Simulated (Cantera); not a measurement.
Feed: 1 mol Ti(OiPr)₄, 0.12 mol NH₃, 11 mol N₂, held at 1723.15 K.

Method: chemical equilibrium by Gibbs-energy minimisation in Cantera with the NASA 1993 tables (ideal gas, pure condensed phases). Candidate condensed phases: C, C₆H₆, C₇H₈, C₈H₁₈, H₂O, Ti, TiC, TiN, TiO, TiO₂, Ti₂O₃, Ti₃O₅, Ti₄O₇; 139 gas species. The feed counts by its element totals alone. TiN, TiC: taken at fixed stoichiometry. Condensed phases not in the tables: solid solutions among these carbides, nitrides and lower oxides. Kinetics and transport are ignored.

x: gas mole fraction; n: condensed amount in mol.

| P (Pa) | x H₂ | x N₂ | x CO | x H | x HCN | x CH₄ | n C(graphite) | n TiC(s) | n TiN(s) |
|---|---|---|---|---|---|---|---|---|---|
| 10 | 0.475 | 0.375 | 0.136 | 0.0126 | 0.00175 | 2.27e-8 | 6.94 | 1.00 | 0 |
| 28 | 0.478 | 0.376 | 0.136 | 0.00755 | 0.00176 | 6.44e-8 | 6.94 | 1.00 | 0 |
| 77 | 0.481 | 0.376 | 0.136 | ? | 0.00177 | ? | 6.94 | 1.00 | 0 |
| 220 | 0.482 | 0.377 | 0.137 | 0.00270 | 0.00177 | 5.14e-7 | 6.94 | 1.00 | 0 |
| 600 | 0.483 | 0.377 | 0.137 | 0.00164 | 0.00177 | 1.41e-6 | 6.94 | 1.00 | 0 |
| 1700 | 0.483 | 0.377 | 0.137 | 0.000974 | 0.00177 | 3.99e-6 | 6.94 | 1.00 | 0 |
| 4600 | 0.484 | 0.377 | 0.137 | 0.000592 | 0.00177 | 1.08e-5 | 6.94 | 1.00 | 0 |
| 13000 | 0.484 | 0.377 | 0.137 | ? | 0.00177 | ? | 6.94 | 1.00 | 0 |
| 36000 | 0.484 | 0.377 | 0.137 | 0.000212 | 0.00177 | 8.47e-5 | 6.94 | 1.00 | 0 |
| 100000 | 0.492 | 0.367 | 0.139 | 0.000128 | 0.00176 | 0.000243 | 7.94 | 0 | 1.00 |

Task: Complete the blanks.

Result: 
- 77, x H: 0.00456
- 77, x CH₄: 1.79e-7
- 13000, x H: 0.000352
- 13000, x CH₄: 3.06e-5
